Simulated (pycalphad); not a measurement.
Computed with pycalphad from the COST 507 light-alloy database (1999), at 1 atm. The database dates from 1999; later assessments differ in places, in temperatures and in the compounds included. The system is extrapolated from its subsystems; higher-order compounds may be missing. Amounts are mole fractions of atoms.

Problem. Give the equilibrium state of Mg-1.3Al-7.85Cu-2.12Si (at.%) at 690 K.

Solution. HCP_A3, fraction 0.728, with 0.05 Al, 0.02 Cu, <0.01 Si at.%; CUMG2, fraction 0.144, with no Al, 33.3 Cu, no Si at.%; LAVES_C15, fraction 0.065, with 19.6 Al, 46.8 Cu, 0.10 Si at.%; MG2SI, fraction 0.063, with no Al, no Cu, 33.3 Si at.%.

Problem. Give the equilibrium state of Mg-1.3Al-7.85Cu-2.12Si (at.%) at 770 K.

Solution. LIQUID, fraction 0.519, with 2.2 Al, 14.7 Cu, 1.4 Si at.%; HCP_A3, fraction 0.434, with 0.20 Al, 0.04 Cu, <0.01 Si at.%; MG2SI, fraction 0.042, with no Al, no Cu, 33.3 Si at.%; LAVES_C15, fraction 0.004, with 21.5 Al, 44.7 Cu, 0.11 Si at.%.

Database names, with the compositions (at.%) that they take in these runs: MG2SI: Mg 67 Si 33; LAVES_C15: Cu 45-47 Mg 33 Al 19-22; CUMG2: Mg 67 Cu 33. HCP_A3 is hcp. An entry "none" or "no" means that the model of the phase leaves that element out.
